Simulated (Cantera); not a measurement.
Cantera with NASA thermochemical tables; ideal gases at 1 bar, condensed phases pure. Values are per mole of reaction as written; species without (g) are pure solids or liquids, kept so even where they would boil at 1 bar.

3 C₂H₆(g) + 2 K₂CO₃ → 3 C₂H₂(g) + 4 KOH + 2 CH₃OH(g)

```csv
T (K),ΔH° (kJ),ΔS° (J/K),ΔG° (kJ),log10 K,condensed phases
1023,?,?,?,?,"K₂CO₃(s), KOH(l)"
1073,1224.5,566.2,616.9,-30.03,"K₂CO₃(s), KOH(l)"
1123,?,?,?,?,"K₂CO₃(s), KOH(l)"
1173,?,?,?,?,"K₂CO₃(s), KOH(l)"
1223,?,?,?,?,"K₂CO₃(l), KOH(l)"
1273,1155.7,507.7,509.4,-20.90,"K₂CO₃(l), KOH(l)"
1323,1151.7,504.6,484.1,-19.11,"K₂CO₃(l), KOH(l)"
1373,1147.6,501.6,458.9,-17.46,"K₂CO₃(l), KOH(l)"
1423,1143.5,498.7,433.9,-15.93,"K₂CO₃(l), KOH(l)"
```

**Question.** Complete the blanks.

**Answer.** 
- 1023, ΔH° (kJ): 1226.5
- 1023, ΔS° (J/K): 568.2
- 1023, ΔG° (kJ): 645.3
- 1023, log10 K: -32.95
- 1123, ΔH° (kJ): 1221.8
- 1123, ΔS° (J/K): 563.8
- 1123, ΔG° (kJ): 588.6
- 1123, log10 K: -27.38
- 1173, ΔH° (kJ): 1218.7
- 1173, ΔS° (J/K): 561.1
- 1173, ΔG° (kJ): 560.5
- 1173, log10 K: -24.96
- 1223, ΔH° (kJ): 1159.6
- 1223, ΔS° (J/K): 510.8
- 1223, ΔG° (kJ): 534.8
- 1223, log10 K: -22.84
